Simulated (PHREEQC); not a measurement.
Dissolve 0.0011 mol/kgw Na2SiF6 and 0.00099 mol/kgw NaOH at 25 °C. Closed to the air; pH follows from the charge balance.

All values are PHREEQC results (ion-association model, wateq4f.dat), not measurements.

Task: Give the saturation index SI = log(IAP/K) of Chalcedony (SiO2), SiO2(a) (SiO2), Quartz (SiO2), before anything precipitates. Which could form?

Result: Chalcedony +0.28; SiO2(a) -0.56; Quartz +0.71. Supersaturated: Chalcedony, Quartz. (pH 3.58.)

SiF6-2 is the database's only silicon fluoride.
